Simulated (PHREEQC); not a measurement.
A made-up water analysis in mg/kgw, 25 °C, pH 5.81, pe 10.2: Na 6.09; K 1.23; Ca 3.95; Mg 0.15; Cl 3.04; S(6) as SO4 13.6; Alkalinity as HCO3 8.18; Ba 1.44; Ni 0.0148; Pb 0.0252.

Valence states are taken as typed.

Model: ion-association model, wateq4f.dat, run in PHREEQC.

```json
{
  "ionic_strength": "0.000762 mol/kgw",
  "charge_balance_error": "2.4 %"
}
```

```tsv
species	molality	activity	log γ
CO2	0.000457	0.000457	0.000
Na+	0.000265	0.000257	-0.014
SO4-2	0.000139	0.000122	-0.054
HCO3-	0.000135	0.000131	-0.013
Ca+2	9.63e-5	8.51e-5	-0.054
Cl-	8.57e-5	8.31e-5	-0.014
K+	3.14e-5	3.05e-5	-0.014
Ba+2	9.94e-6	8.78e-6	-0.054
Mg+2	6.01e-6	5.31e-6	-0.053
CaSO4	2.08e-6	2.08e-6	0.000
H+	1.60e-6	1.55e-6	-0.013
```

This is a speciation only: nothing precipitates in the calculation. Examples of supersaturated solids here: Barite. Others may be too.
